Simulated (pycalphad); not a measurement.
An equivalent pycalphad script:

```python
from pycalphad import Database, equilibrium, calculate, variables as v
import numpy as np
db = Database('COST507.tdb')
comps = ['N', 'B', 'VA']
phases = ['BETA_RHOMBO_B', 'BN_HP4', 'GAS', 'LIQUID']
eq = equilibrium(db, comps, phases, {v.X('B'): 0.762, v.T: np.arange(3700, 499, -75), v.P: 101325, v.N: 1}, output=['HM', 'SM'])
```

Computed with pycalphad from the COST 507 light-alloy database (1999), at 1 atm. These are 1990s assessments: newer ones move some temperatures and phases. Phase fractions are per mole of atoms. Diffusion is slow at the low end, where real alloys seldom reach equilibrium.

Results at three of the temperatures:

```
T = 3325.00 K, P = 101325 Pa, N = 1 mol of atoms
G = -208706 J/mol, H = 115282 J/mol, S = 97.44 J/(mol K)  (SER reference)
chemical potentials (J/mol): N -397766, B -149656
phase             fraction       x(N)       x(B)
LIQUID              0.7596   0.000151     0.9998
GAS                 0.2404     0.9895     0.0105
```

```
T = 3025.00 K, P = 101325 Pa, N = 1 mol of atoms
G = -179932 J/mol, H = 105713 J/mol, S = 94.43 J/(mol K)  (SER reference)
chemical potentials (J/mol): N -357188, B -124569
phase             fraction       x(N)       x(B)
LIQUID              0.7617   0.000123     0.9999
GAS                 0.2383     0.9983     0.0017
```

```
T = 1750.00 K, P = 101325 Pa, N = 1 mol of atoms
G = -99866 J/mol, H = -27641 J/mol, S = 41.27 J/(mol K)  (SER reference)
chemical potentials (J/mol): N -283546, B -42496
phase             fraction       x(N)       x(B)
BETA_RHOMBO_B       0.5240       none     1.0000
BN_HP4              0.4760     0.5000     0.5000
```

Changes of the phase set, refined by bisection:

| T (°C) | phases above | phases below |
|---|---|---|
| 2396.7 | gas + liquid | BN_HP4 + liquid |
| 2074.8 | BN_HP4 + liquid | β-boron + BN_HP4 |

Database names, with the compositions (at.%) that they take in these runs: BN_HP4: N 50 B 50. BETA_RHOMBO_B is β-boron. An entry "none" or "no" means that the model of the phase leaves that element out.
